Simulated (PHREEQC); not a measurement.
Part of a PHREEQC output (ion-association model, phreeqc.dat) (species under 1e-09 mol/kgw left out):

```
Initial solution 1.

-----------------------------Solution composition------------------------------

	Elements           Molality       Moles

	C(4)              3.370e-04   3.370e-04  Equilibrium with CO2(g)
	F                 1.980e-01   1.980e-01
	N(-3)             3.800e-02   3.800e-02
	P                 1.200e-03   1.200e-03

----------------------------Description of solution----------------------------

                                       pH  =   2.374      Charge balance
                                       pe  =   4.000
    Specific Conductance (µS/cm,  25°C)  = 5326
                        Density (g/cm³)  =   0.99897
                               Volume (L)  =   1.00577
                        Activity of water  =   0.996
                 Ionic strength (mol/kgw)  =   4.292e-02
                       Mass of water (kg)  =   1.000e+00
                 Total alkalinity (eq/kg)  =  -1.612e-01
                       Total CO2 (mol/kg)  =   3.370e-04
                       Temperature (°C)  =  25.00
                  Electrical balance (eq)  =   6.375e-11
 Percent error, 100*(Cat-|An|)/(Cat+|An|)  =   0.00
                               Iterations  =  12
                                  Total H  = 1.113280e+02
                                  Total O  = 5.551169e+01

----------------------------Distribution of species----------------------------

                                               Log       Log       Log    mole V
   Species          Molality    Activity  Molality  Activity     Gamma  cm³/mol

   H+              4.919e-03   4.230e-03    -2.308    -2.374    -0.066      0.00
   H2O             5.551e+01   9.961e-01     1.744    -0.002     0.000     18.07
C(4)          3.370e-04
   CO2             3.369e-04   3.403e-04    -3.472    -3.468     0.004     34.43
   HCO3-           4.258e-08   3.564e-08    -7.371    -7.448    -0.077     24.95
   (CO2)2          2.104e-09   2.125e-09    -8.677    -8.673     0.004     68.87
F             1.980e-01
   HF              1.411e-01   1.425e-01    -0.851    -0.846     0.004     12.50
   F-              2.733e-02   2.246e-02    -1.563    -1.649    -0.085     -1.15
   HF2-            1.479e-02   1.228e-02    -1.830    -1.911    -0.081     22.23
N(-3)         3.800e-02
   NH4+            3.800e-02   3.087e-02    -1.420    -1.511    -0.090     18.10
   NH3             4.117e-09   4.158e-09    -8.385    -8.381     0.004     24.42
P             1.200e-03
   H2PO4-          7.914e-04   6.624e-04    -3.102    -3.179    -0.077     33.42
   H3PO4           4.085e-04   4.126e-04    -3.389    -3.384     0.004     47.41
   HPO4-2          2.010e-08   9.723e-09    -7.697    -8.012    -0.315      7.37

------------------------------Saturation indices-------------------------------

  Phase               SI** log IAP   log K(298 K,   1 atm)

  CO2(g)           -2.00     -3.47   -1.47  CO2	 Pressure   0.0 atm, phi 1.000
  H2(g)           -12.80    -15.90   -3.10  H2
  H2O(g)           -1.50     -0.00    1.50  H2O
  NH3(g)          -10.18     -8.38    1.80  NH3
  O2(g)           -57.70    -60.59   -2.89  O2

**For a gas, SI = log10(fugacity). Fugacity = pressure * phi / 1 atm.
  For ideal gases, phi = 1.
```

Q: What share of the F does its main species hold, and what mean charge does dissolved F carry?

A: HF holds 71 % of the F; over all its species the charge per F is -0.21.

No solid was allowed to form. Rows of some solids may be left out of the saturation table. The pe isn't typed and stays at its default of 4, so the indices of metals, sulfur and redox gases mean little. The printed conductance leaves out ions that have no diffusion coefficient in the database.
